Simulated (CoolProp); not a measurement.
Vapour-liquid equilibrium of R134a (1) + CF3OCH3 (HFE-143m) (2) at 1.32 MPa; x and y are mole fractions of (1).

Computed with CoolProp (multi-fluid Helmholtz-energy mixture model, Tillner-Roth 1994 and Akasaka 2012; pair parameters Bell 2016).

```json
[
 {"x": "0.05", "bubble temperature, mixture model (K)": "329.3", "bubble temperature, Raoult's law (K)": "329.4", "y, mixture model": "0.057", "y, Raoult's law": "0.058"},
 {"x": "0.15", "bubble temperature, mixture model (K)": "328.4", "bubble temperature, Raoult's law (K)": "328.7", "y, mixture model": "0.168", "y, Raoult's law": "0.172"},
 {"x": "0.25", "bubble temperature, mixture model (K)": "327.6", "bubble temperature, Raoult's law (K)": "328.0", "y, mixture model": "0.275", "y, Raoult's law": "0.281"},
 {"x": "0.35", "bubble temperature, mixture model (K)": "326.8", "bubble temperature, Raoult's law (K)": "327.3", "y, mixture model": "0.378", "y, Raoult's law": "0.387"},
 {"x": "0.45", "bubble temperature, mixture model (K)": "326.1", "bubble temperature, Raoult's law (K)": "326.6", "y, mixture model": "0.478", "y, Raoult's law": "0.490"},
 {"x": "0.55", "bubble temperature, mixture model (K)": "325.5", "bubble temperature, Raoult's law (K)": "326.0", "y, mixture model": "0.576", "y, Raoult's law": "0.589"},
 {"x": "0.65", "bubble temperature, mixture model (K)": "324.9", "bubble temperature, Raoult's law (K)": "325.3", "y, mixture model": "0.672", "y, Raoult's law": "0.686"},
 {"x": "0.75", "bubble temperature, mixture model (K)": "324.4", "bubble temperature, Raoult's law (K)": "324.7", "y, mixture model": "0.767", "y, Raoult's law": "0.779"},
 {"x": "0.85", "bubble temperature, mixture model (K)": "323.9", "bubble temperature, Raoult's law (K)": "324.1", "y, mixture model": "0.861", "y, Raoult's law": "0.869"},
 {"x": "0.95", "bubble temperature, mixture model (K)": "323.4", "bubble temperature, Raoult's law (K)": "323.5", "y, mixture model": "0.954", "y, Raoult's law": "0.957"}
]
```

The largest gap from Raoult's law is -0.5 K in bubble temperature, at x = 0.45. No azeotrope shows between x = 0.05 and 0.95.

Pair parameters are fitted to limited data, so mixtures are less certain than the pure fluids.
